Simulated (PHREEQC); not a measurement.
PHREEQC input (ion-association model, phreeqc.dat):

```
SOLUTION 1
  temp 25
  units mmol/kgw
  pH 7 charge
  Cl 15
  Na 15
  S(6) 82
END
USE solution 1
INCREMENTAL_REACTIONS true
KINETICS 1
  Pyrite
    -m0 0.59
    -parms -0.4 0.67 0.5 -0.11
  -steps 30000 17500 27900 43600 70000 111000 175000 279000 436000 700000 1.11e+06 1.75e+06 2.79e+06 4.36e+06 7e+06 1.11e+07
  -cvode true
EQUILIBRIUM_PHASES 1
  O2(g) -0.68 10
SELECTED_OUTPUT 1
  -reset false
  -pH true
  -pe true
  -ionic_strength true
  -water true
  -kinetic_reactants Pyrite
  -totals Cl Fe Na S Fe(2) Fe(3) S(-2) S(6)
  -molalities H+ Na+ Fe+2 Cl- SO4-2 OH- O2 HSO4- S-2 HS-
    H2S NaOH NaSO4- FeOH+ Fe(OH)3- FeCl+ FeSO4 FeHSO4+ Fe(HS)2 Fe(HS)3-
    Fe+3 FeOH+2 Fe(OH)2+ Fe(OH)3 Fe(OH)4- Fe(OH)2 Fe2(OH)2+4 Fe3(OH)4+5 FeCl+2 FeCl2+
    FeCl3 FeSO4+ FeHSO4+2 Fe(SO4)2-
  -saturation_indices Pyrite Fe(OH)3(a) Halite
PRINT
  -reset false
END
```

Selected output (columns that matter, 16 of 16 rows; time (s) added in front):

```
time (s)	pH	mu	Fe	S	m_H+	m_Na+	m_Cl-	m_SO4-2	m_HSO4-	si_Pyrite	si_Fe(OH)3(a)	si_Halite	k_Pyrite	dk_Pyrite
30000	1.0873	0.13314	9.4373e-07	0.082002	0.10052	0.014555	0.015	0.018071	0.063485	-224.32	-9.8341	-5.4724	0.59	-9.4373e-07
47500	1.0873	0.13315	1.4942e-06	0.082003	0.10052	0.014555	0.015	0.018071	0.063485	-224.12	-9.6346	-5.4724	0.59	-5.5051e-07
75400	1.0873	0.13315	2.3719e-06	0.082005	0.10052	0.014555	0.015	0.018072	0.063486	-223.92	-9.4339	-5.4724	0.59	-8.7767e-07
119000	1.0873	0.13315	3.7435e-06	0.082007	0.10052	0.014555	0.015	0.018072	0.063487	-223.72	-9.2357	-5.4724	0.59	-1.3715e-06
189000	1.0873	0.13315	5.9455e-06	0.082012	0.10052	0.014555	0.015	0.018073	0.063488	-223.52	-9.0348	-5.4724	0.58999	-2.202e-06
300000	1.0873	0.13316	9.4372e-06	0.082019	0.10052	0.014555	0.015	0.018074	0.063491	-223.32	-8.8342	-5.4724	0.58999	-3.4918e-06
475000	1.0873	0.13317	1.4942e-05	0.08203	0.10052	0.014555	0.015	0.018075	0.063494	-223.12	-8.6346	-5.4724	0.58999	-5.505e-06
754000	1.0873	0.13319	2.3719e-05	0.082047	0.10052	0.014555	0.015	0.018078	0.063501	-222.92	-8.434	-5.4724	0.58998	-8.7765e-06
1.19e+06	1.0873	0.13322	3.7434e-05	0.082075	0.10052	0.014555	0.015	0.018082	0.06351	-222.72	-8.2359	-5.4724	0.58996	-1.3715e-05
1.89e+06	1.0873	0.13326	5.9453e-05	0.082119	0.10052	0.014555	0.015	0.018088	0.063525	-222.52	-8.0351	-5.4725	0.58994	-2.2019e-05
3e+06	1.0873	0.13333	9.4367e-05	0.082189	0.10052	0.014555	0.014999	0.018098	0.063549	-222.32	-7.8346	-5.4725	0.58991	-3.4914e-05
4.75e+06	1.0873	0.13345	0.00014941	0.082299	0.10052	0.014555	0.014999	0.018113	0.063587	-222.12	-7.6353	-5.4726	0.58985	-5.5041e-05
7.54e+06	1.0873	0.13362	0.00023715	0.082474	0.10052	0.014554	0.014998	0.018138	0.063647	-221.92	-7.4351	-5.4727	0.58976	-8.7743e-05
1.19e+07	1.0874	0.1339	0.00037425	0.082749	0.10053	0.014554	0.014997	0.018176	0.063742	-221.72	-7.2377	-5.4729	0.58963	-0.0001371
1.89e+07	1.0874	0.13435	0.0005943	0.083189	0.10053	0.014553	0.014996	0.018238	0.063893	-221.52	-7.0379	-5.4732	0.58941	-0.00022005
3e+07	1.0875	0.13506	0.00094311	0.083887	0.10054	0.014551	0.014994	0.018336	0.064132	-221.32	-6.8391	-5.4737	0.58906	-0.0003488
```

Species that the database lacks are ignored.
